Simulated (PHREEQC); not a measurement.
PHREEQC input (ion-association model, wateq4f.dat):

```
SOLUTION 1
  temp 25
  units mmol/kgw
  pH 7 charge
  S(6) 0.29
  Na 0.36
END
```

Output (species under 1e-08 mol/kgw left out):

```
Initial solution 1.

-----------------------------Solution composition------------------------------

	Elements           Molality       Moles

	Na                3.600e-04   3.600e-04
	S(6)              2.900e-04   2.900e-04

----------------------------Description of solution----------------------------

                                       pH  =   3.682      Charge balance
                                       pe  =   4.000
                        Activity of water  =   1.000
                 Ionic strength (mol/kgw)  =   8.587e-04
                       Mass of water (kg)  =   1.000e+00
                 Total alkalinity (eq/kg)  =  -2.200e-04
                       Temperature (°C)  =  25.00
                  Electrical balance (eq)  =   3.253e-19
 Percent error, 100*(Cat-|An|)/(Cat+|An|)  =   0.00
                               Iterations  =   8
                                  Total H  = 1.110127e+02
                                  Total O  = 5.550738e+01

----------------------------Distribution of species----------------------------

                                               Log       Log       Log    mole V
   Species          Molality    Activity  Molality  Activity     Gamma  cm³/mol

   H+              2.148e-04   2.081e-04    -3.668    -3.682    -0.014      0.00
   H2O             5.551e+01   1.000e+00     1.744    -0.000     0.000     18.07
Na            3.600e-04
   Na+             3.596e-04   3.479e-04    -3.444    -3.459    -0.014     (0)
   NaSO4-          4.492e-07   4.347e-07    -6.348    -6.362    -0.014     (0)
S(6)          2.900e-04
   SO4-2           2.843e-04   2.493e-04    -3.546    -3.603    -0.057     (0)
   HSO4-           5.213e-06   5.044e-06    -5.283    -5.297    -0.014     (0)
   NaSO4-          4.492e-07   4.347e-07    -6.348    -6.362    -0.014     (0)

------------------------------Saturation indices-------------------------------

  Phase               SI** log IAP   log K(298 K,   1 atm)

  H2(g)           -15.36    -18.51   -3.15  H2
  H2O(g)           -1.51     -0.00    1.51  H2O
  Mirabilite       -9.41    -10.52   -1.11  Na2SO4:10H2O
  O2(g)           -52.46    -55.35   -2.89  O2
  Thenardite      -10.34    -10.52   -0.18  Na2SO4

**For a gas, SI = log10(fugacity). Fugacity = pressure * phi / 1 atm.
  For ideal gases, phi = 1.
```

No solid was allowed to form. Species that the database lacks are ignored. Rows of some solids may be left out of the saturation table. The pe isn't typed and stays at its default of 4, so the indices of metals, sulfur and redox gases mean little.
